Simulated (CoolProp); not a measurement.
CHF3 (R23) at 296.69 K and 0.742 MPa flows at 0.27 m/s in a round tube of 25 mm bore and 0.25 µm roughness, fully developed (64/Re and Nu = 3.66 if laminar; Colebrook and Gnielinski if turbulent). Each further row changes one setting.

Model: reference Helmholtz-energy equation of state, Penoncello 2003, in CoolProp.

| case | Reynolds number | Darcy friction factor | pressure drop (Pa/m) | heat-transfer coefficient (W/(m² K)) | mass flow (kg/h) |
|---|---|---|---|---|---|
| as stated | 10100 | 0.0308 | 1.00 | (withheld) | 10.7 |
| velocity 0.54 m/s | 20300 | 0.0258 | 3.37 | (withheld) | (withheld) |
| diameter 50 mm | 20300 | 0.0258 | (withheld) | (withheld) | 42.7 |

Question: Some entries are withheld; supply them.

Answer: 
- as stated, heat-transfer coefficient (W/(m² K)): 18.5
- velocity 0.54 m/s, heat-transfer coefficient (W/(m² K)): 32.3
- velocity 0.54 m/s, mass flow (kg/h): 21.4
- diameter 50 mm, pressure drop (Pa/m): 0.421
- diameter 50 mm, heat-transfer coefficient (W/(m² K)): 16.2

Viscosity comes from a separate model (Shan 2000). Thermal conductivity comes from a separate model (Shan 2000).
